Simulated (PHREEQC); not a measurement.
PHREEQC input (ion-association model, wateq4f.dat):

```
SOLUTION 1
  temp 25
  units mmol/kgw
  pH 7 charge
  F 59.965
  N(-3) 0.065
  Si 8.5
END
```

Output (species under 1e-08 mol/kgw left out):

```
Initial solution 1.

-----------------------------Solution composition------------------------------

	Elements           Molality       Moles

	F                 5.997e-02   5.997e-02
	N(-3)             6.500e-05   6.500e-05
	Si                8.500e-03   8.500e-03

----------------------------Description of solution----------------------------

                                       pH  =   1.817      Charge balance
                                       pe  =   4.000
                        Activity of water  =   0.999
                 Ionic strength (mol/kgw)  =   2.587e-02
                       Mass of water (kg)  =   1.000e+00
                 Total alkalinity (eq/kg)  =  -5.990e-02
                       Temperature (°C)  =  25.00
                  Electrical balance (eq)  =  -2.319e-14
 Percent error, 100*(Cat-|An|)/(Cat+|An|)  =  -0.00
                               Iterations  =  12
                                  Total H  = 1.110388e+02
                                  Total O  = 5.550631e+01

----------------------------Distribution of species----------------------------

                                               Log       Log       Log    mole V
   Species          Molality    Activity  Molality  Activity     Gamma  cm³/mol

   H+              1.733e-02   1.525e-02    -1.761    -1.817    -0.056      0.00
   H2O             5.551e+01   9.994e-01     1.744    -0.000     0.000     18.07
F             5.997e-02
   SiF6-2          8.476e-03   4.663e-03    -2.072    -2.331    -0.260     (0)
   HF              8.293e-03   8.342e-03    -2.081    -2.079     0.003     (0)
   F-              4.279e-04   3.648e-04    -3.369    -3.438    -0.069     (0)
   H2F2            1.803e-04   1.814e-04    -3.744    -3.741     0.003     (0)
   HF2-            1.370e-05   1.168e-05    -4.863    -4.933    -0.069     (0)
N(-3)         6.500e-05
   NH4+            6.500e-05   5.574e-05    -4.187    -4.254    -0.067     (0)
Si            8.500e-03
   SiF6-2          8.476e-03   4.663e-03    -2.072    -2.331    -0.260     (0)
   H4SiO4          2.397e-05   2.411e-05    -4.620    -4.618     0.003     (0)

------------------------------Saturation indices-------------------------------

  Phase               SI** log IAP   log K(298 K,   1 atm)

  Chalcedony       -1.07     -4.62   -3.55  SiO2
  Cristobalite     -1.03     -4.62   -3.59  SiO2
  H2(g)           -11.63    -14.78   -3.15  H2
  H2O(g)           -1.51     -0.00    1.51  H2O
  NH3(g)          -13.45    -11.68    1.77  NH3
  O2(g)           -59.92    -62.81   -2.89  O2
  Quartz           -0.64     -4.62   -3.98  SiO2
  Silicagel        -1.60     -4.62   -3.02  SiO2
  SiO2(a)          -1.91     -4.62   -2.71  SiO2

**For a gas, SI = log10(fugacity). Fugacity = pressure * phi / 1 atm.
  For ideal gases, phi = 1.
```

No solid was allowed to form. SiF6-2 is the database's only silicon fluoride. Rows of some solids may be left out of the saturation table. The pe isn't typed and stays at its default of 4, so the indices of metals, sulfur and redox gases mean little.
